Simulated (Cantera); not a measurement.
Input (Python, Cantera) and output of one run.

```python
import numpy as np
import cantera as ct

gas_names = """
    N NO NO2 NO3 N2 N2O O O2 O3 Ti TiO TiO2
""".split()
cond_names = """
    Ti(a) Ti(b) Ti(L) TiN(s) TiN(L) TiO(a) TiO(b) TiO(L) TiO2(ru) TiO2(L) Ti2O3(a) Ti2O3(b) Ti2O3(L)
    Ti3O5(a) Ti3O5(b) Ti3O5(L) Ti4O7(s) Ti4O7(L)
""".split()


def load(file, names, dense=False):
    # The tables refer to 1 bar. Condensed volumes are neglected.
    table = {s.name: s for s in ct.Species.list_from_file(file)}
    out = []
    for n in names:
        d = dict(table[n].input_data)
        d["thermo"] = dict(d["thermo"], **{"reference-pressure": 1e5})
        if dense:
            d["equation-of-state"] = {"model": "constant-volume", "density": "1e6 g/cm^3"}
        out.append(ct.Species.from_dict(d))
    return out


gas = ct.Solution(thermo="ideal-gas", species=load("nasa_gas.yaml", gas_names))
cond = {s.name: ct.Solution(thermo="fixed-stoichiometry", species=[s], name=s.name)
        for s in load("nasa_condensed.yaml", cond_names, dense=True)}
atoms = {
    'TiN': {'Ti': 1, 'N': 1},
    'O2': {'O': 2},
}
top_T = {}  # K; cautious upper limits of use, not melting points


def equilibrate(T, P, feed):
    n = {}
    for name, mol in feed.items():
        for a, k in atoms[name].items():
            n[a] = n.get(a, 0.0) + k * mol
    gas.TPX = T, P, n
    mass = sum(n.values()) * gas.mean_molecular_weight
    gas.equilibrate("TP")
    valid = [c for c in cond.values() if c.min_temp <= T <= top_T.get(c.name, c.max_temp)]
    mix = ct.Mixture([(gas, mass / gas.mean_molecular_weight)] + [(c, 0.0) for c in valid])
    mix.T, mix.P = T, P
    mix.equilibrate("TP", solver="gibbs", rtol=1e-10, max_steps=50000)
    return mix


results = []
feed = {'TiN': 1, 'O2': 0.48}  # mol
P = 8.2  # Pa
for T in [1048, 1123, 1198, 1273, 1348, 1423, 1498, 1573, 1648, 1723]:
    mix = equilibrate(T, P, feed)
    results.append((T, P, feed, dict(zip(mix.species_names, mix.species_moles))))

top = {s: max(r[3][s] / sum(r[3][g] for g in gas_names) for r in results) for s in gas_names}
cols = sorted((s for s in top if top[s] > 1e-06), key=lambda s: -top[s])[:9]
seen = [c for c in cond_names if any(r[3].get(c, 0) > 1e-12 for r in results)]
print("log10 of partial pressures in bar; condensed amounts in mol")
print(f"{'T/K':>10s}" + "".join(f"{s[:9]:>10s}" for s in cols + seen))
for T, P, feed, n in results:
    ng = sum(n[g] for g in gas_names)
    print(f"{T:10.4g}" + "".join(f"{np.log10(max(n[s] / ng * P / 1e5, 1e-99)):10.3f}" for s in cols)
          + "".join(f"{n.get(c, 0):10.4g}" for c in seen))
```

Output:

```
log10 of partial pressures in bar; condensed amounts in mol
       T/K        N2       TiO    TiN(s)  Ti2O3(b)  Ti3O5(b)  Ti4O7(s)
      1048    -4.086   -21.503    0.4514         0         0    0.1371
      1123    -4.086   -19.271     0.424         0     0.192         0
      1198    -4.086   -17.335     0.424         0     0.192         0
      1273    -4.086   -15.632     0.424         0     0.192         0
      1348    -4.086   -14.139      0.36      0.32         0         0
      1423    -4.086   -12.810      0.36      0.32         0         0
      1498    -4.086   -11.617      0.36      0.32         0         0
      1573    -4.086   -10.542      0.36      0.32         0         0
      1648    -4.086    -9.567      0.36      0.32         0         0
      1723    -4.086    -8.680      0.36      0.32         0         0
```

These are equilibrium values from Cantera (NASA tables, ideal gas, pure condensed phases), not measurements of a reactor. Mutual solubility and eutectic melting of coexisting phases are not modelled. TiN: taken at fixed stoichiometry. Condensed phases not in the tables: Magnéli phases beyond Ti4O7.
